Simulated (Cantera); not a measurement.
Input (Python, Cantera) and output of one run.

```python
import numpy as np
import cantera as ct

gas_names = """
    C CCL CCL2 CCL3 CCL4 CH CHCL CHCL3 CH2 CH2CL2 CH3 CH3CL CH4 C2 C2CL2 C2CL4 C2CL6 C2H C2HCL
    C2H2,acetylene C2H2,vinylidene C2H3,vinyl C2H4 C2H5 C2H6 C3 C3H3,propargyl C3H4,allene C3H4,propyne
    C3H4,cyclo- C3H5,allyl C3H6,propylene C3H6,cyclo- C3H7,n-propyl C3H7,i-propyl C3H8 C4 C4H2
    C4H4,1,3-cyclo- C4H6,butadiene C4H6,2-butyne C4H6,cyclo- C4H8,1-butene C4H8,cis2-buten
    C4H8,tr2-butene C4H8,isobutene C4H8,cyclo- C4H9,n-butyl C4H9,i-butyl C4H9,s-butyl C4H9,t-butyl
    C4H10,isobutane C4H10,n-butane C5 C5H6,1,3cyclo- C5H8,cyclo- C5H10,1-pentene C5H10,cyclo-
    C5H11,pentyl C5H11,t-pentyl C5H12,n-pentane C5H12,i-pentane CH3C(CH3)2CH3 C6H2 C6H5,phenyl C6H6
    C6H10,cyclo- C6H12,1-hexene C6H12,cyclo- C6H13,n-hexyl C7H7,benzyl C7H8 C7H14,1-heptene
    C7H15,n-heptyl C7H16,n-heptane C8H8,styrene C8H10,ethylbenz C8H16,1-octene C8H17,n-octyl
    C8H18,isooctane C8H18,n-octane C9H19,n-nonyl C10H8,naphthale C10H21,n-decyl C12H9,o-bipheny
    C12H10,bipheny CL CL2 H HCL H2
""".split()
cond_names = """
    C(gr) C6H6(L) C7H8(L) C8H18(L),n-octa
""".split()


def load(file, names, dense=False):
    # The tables refer to 1 bar. Condensed volumes are neglected.
    table = {s.name: s for s in ct.Species.list_from_file(file)}
    out = []
    for n in names:
        d = dict(table[n].input_data)
        d["thermo"] = dict(d["thermo"], **{"reference-pressure": 1e5})
        if dense:
            d["equation-of-state"] = {"model": "constant-volume", "density": "1e6 g/cm^3"}
        out.append(ct.Species.from_dict(d))
    return out


gas = ct.Solution(thermo="ideal-gas", species=load("nasa_gas.yaml", gas_names))
cond = {s.name: ct.Solution(thermo="fixed-stoichiometry", species=[s], name=s.name)
        for s in load("nasa_condensed.yaml", cond_names, dense=True)}
atoms = {
    'CCl4': {'C': 1, 'CL': 4},
    'H2': {'H': 2},
}
top_T = {'C(gr)': 4500}  # K; cautious upper limits of use, not melting points


def equilibrate(T, P, feed):
    n = {}
    for name, mol in feed.items():
        for a, k in atoms[name].items():
            n[a] = n.get(a, 0.0) + k * mol
    gas.TPX = T, P, n
    mass = sum(n.values()) * gas.mean_molecular_weight
    gas.equilibrate("TP")
    valid = [c for c in cond.values() if c.min_temp <= T <= top_T.get(c.name, c.max_temp)]
    mix = ct.Mixture([(gas, mass / gas.mean_molecular_weight)] + [(c, 0.0) for c in valid])
    mix.T, mix.P = T, P
    mix.equilibrate("TP", solver="vcs", rtol=1e-11, max_steps=5000)
    return mix


results = []
feed = {'CCl4': 1, 'H2': 0.11}  # mol
P = 2500  # Pa
for T in [2248, 2323, 2398, 2473, 2548, 2623, 2698, 2773, 2848, 2923, 2998, 3073, 3148]:
    mix = equilibrate(T, P, feed)
    results.append((T, P, feed, dict(zip(mix.species_names, mix.species_moles))))

top = {s: max(r[3][s] / sum(r[3][g] for g in gas_names) for r in results) for s in gas_names}
cols = sorted((s for s in top if top[s] > 0.001), key=lambda s: -top[s])[:8]
seen = [c for c in cond_names if any(r[3].get(c, 0) > 1e-12 for r in results)]
print("log10 of partial pressures in bar; condensed amounts in mol")
print(f"{'T/K':>10s}" + "".join(f"{s[:9]:>10s}" for s in cols + seen))
for T, P, feed, n in results:
    ng = sum(n[g] for g in gas_names)
    print(f"{T:10.4g}" + "".join(f"{np.log10(max(n[s] / ng * P / 1e5, 1e-99)):10.3f}" for s in cols)
          + "".join(f"{n.get(c, 0):10.4g}" for c in seen))
```

It prints:

```
log10 of partial pressures in bar; condensed amounts in mol
       T/K        CL        C3       HCL         H         C       CL2        C2        C5     C(gr)
      2248    -1.630    -8.204    -2.859    -5.637    -8.453    -3.730    -9.259   -11.259    0.9998
      2323    -1.629    -7.594    -2.861    -5.302    -7.917    -3.919    -8.644   -10.480    0.9998
      2398    -1.628    -7.023    -2.864    -4.988    -7.414    -4.098    -8.067    -9.750    0.9998
      2473    -1.628    -6.488    -2.868    -4.694    -6.942    -4.266    -7.526    -9.066    0.9996
      2548    -1.627    -5.986    -2.875    -4.419    -6.498    -4.424    -7.017    -8.423    0.9992
      2623    -1.627    -5.513    -2.887    -4.166    -6.079    -4.574    -6.538    -7.817     0.998
      2698    -1.627    -5.067    -2.906    -3.934    -5.684    -4.716    -6.086    -7.246    0.9948
      2773    -1.627    -4.646    -2.935    -3.726    -5.311    -4.850    -5.659    -6.707    0.9867
      2848    -1.628    -4.249    -2.979    -3.544    -4.957    -4.978    -5.255    -6.197    0.9672
      2923    -1.629    -3.872    -3.041    -3.391    -4.622    -5.102    -4.872    -5.714    0.9221
      2998    -1.633    -3.515    -3.125    -3.267    -4.303    -5.224    -4.508    -5.255    0.8209
      3073    -1.641    -3.176    -3.233    -3.174    -4.001    -5.350    -4.163    -4.820    0.5994
      3148    -1.658    -2.854    -3.373    -3.113    -3.713    -5.488    -3.835    -4.406    0.1176
```

Cantera equilibrium calculation (NASA polynomials, part measured and part estimated; ideal gas, pure solids and liquids). The tables' values for CCl are old estimates; treat these amounts as uncertain.
